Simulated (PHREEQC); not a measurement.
0.038 mol of Pyrite (FeS2) reacts with 1 kg of water holding 1.6 mmol/kgw HCl at 25 °C by the database's rate law, with log area 0.5 (m² per mol), exponents 0.67, 0.5 (O2) and -0.11 (H+). O2 is buffered at 0.21 atm. No CO2 enters from the air. Only these solids could form: Fe(OH)3(a).

Base run: PHREEQC, ion-association model, phreeqc.dat. Each further column changes one thing. The table gives dissolved Fe (mol/kgw).

| time (s) | base | surface area ten times larger |
|---|---|---|
| 20000 | 5.15e-7 | 5.15e-6 |
| 50200 | 1.29e-6 | 1.29e-5 |
| 126000 | 3.25e-6 | 3.24e-5 |
| 317000 | 8.16e-6 | 8.13e-5 |
| 1260000 | 3.24e-5 | 0.000319 |
| 3170000 | 8.13e-5 | 0.000788 |
| 7960000 | 0.000203 | 0.00191 |
| 2.00e7 | 0.000503 | 0.00453 |
